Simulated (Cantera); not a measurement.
Cantera with NASA thermochemical tables; ideal gases at 1 bar, condensed phases pure. Values are per mole of reaction as written; species without (g) are pure solids or liquids, kept so even where they would boil at 1 bar. ZrN: taken at fixed stoichiometry.

Problem. Between 748 and 948 K, where is each reaction favourable under standard conditions?
- 4 N(g) + ZrO₂(g) = Zr + 2 N₂O(g)
- 3 ZrO₂ + 4 N₂O(g) = 5 NO₂(g) + 3 ZrN
- O₂(g) + ZrN = ZrO₂(g) + N(g)

Solution. 
- 4 N(g) + ZrO₂(g) = Zr + 2 N₂O(g): ΔG° is -1131 kJ at 748 K and -1046 kJ at 948 K; it stays negative (K > 1). ΔH° is -1449 kJ and ΔS° -425 J/K at 948 K.
- 3 ZrO₂ + 4 N₂O(g) = 5 NO₂(g) + 3 ZrN: ΔG° is 1833 kJ at 748 K and 1781 kJ at 948 K; it stays positive (K < 1). ΔH° is 2025 kJ and ΔS° 257 J/K at 948 K.
- O₂(g) + ZrN = ZrO₂(g) + N(g): ΔG° is 416 kJ at 748 K and 381 kJ at 948 K; it stays positive (K < 1). ΔH° is 547 kJ and ΔS° 176 J/K at 948 K.
